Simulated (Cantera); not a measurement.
A perfectly stirred reactor is fed with 1.38 % C2H4, 0.266 % O2, 98.4 % N2, equivalence ratio 16, at 66000 Pa; it is held at 1175 K, and followed from long to short residence time.

Model: GRI-Mech 3.0 (53 species, 325 reactions), integrated in Cantera. GRI-Mech 3.0 was tuned for natural gas; its chemistry of ethylene as a main component is partial and can be far from experiment. GRI-Mech 3.0 stops at C3 and has no aromatics, soot or wall deposition, so with more carbon than oxygen in the feed, carbon stays in small species such as C2H2 where larger ones or solid carbon would form.

Question: Predict: x(C2H4) at τ = 2.10 s; x(O2) at τ = 2.10 s; x(CH4) at τ = 2.10 s; x(C2H4) at τ = 59.0 ms; x(O2) at τ = 59.0 ms; x(CH4) at τ = 59.0 ms; x(NO) at τ = 59.0 ms.

Answer: 
```
Quantity                  Result
----------------------  --------
x(C2H4) at τ = 2.10 s    0.00304
x(O2) at τ = 2.10 s     0.000109
x(CH4) at τ = 2.10 s     0.00160
x(C2H4) at τ = 59.0 ms   0.00830
x(O2) at τ = 59.0 ms    0.000529
x(CH4) at τ = 59.0 ms   0.000820
x(NO) at τ = 59.0 ms     1.23e-9
```
